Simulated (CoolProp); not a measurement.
The fluid at 293.15 K and 0.0373 MPa expands adiabatically to 0.00278 MPa with isentropic efficiency 0.7. The same conditions are run with several fluids, on thermodynamics alone (safety and materials aside).

Model: reference Helmholtz-energy equation of state of each fluid (n-perfluoropentane: Gao 2022; C2F6 (R116): Lemmon 2006; 1-butene: Lemmon 2005; propane: Lemmon 2009), in CoolProp.

Rank n-perfluoropentane, C2F6 (R116), 1-butene, propane by work (kJ/kg), highest first.

propane (85.5), 1-butene (68.6), C2F6 (R116) (28.8), n-perfluoropentane (14.5)

| fluid | final temperature (K) | final density (kg/m³) |
|---|---|---|
| n-perfluoropentane | 273.8 | 0.352 |
| C2F6 (R116) | 253.4 | 0.182 |
| 1-butene | 243.2 | 0.0772 |
| propane | 236.2 | 0.0625 |
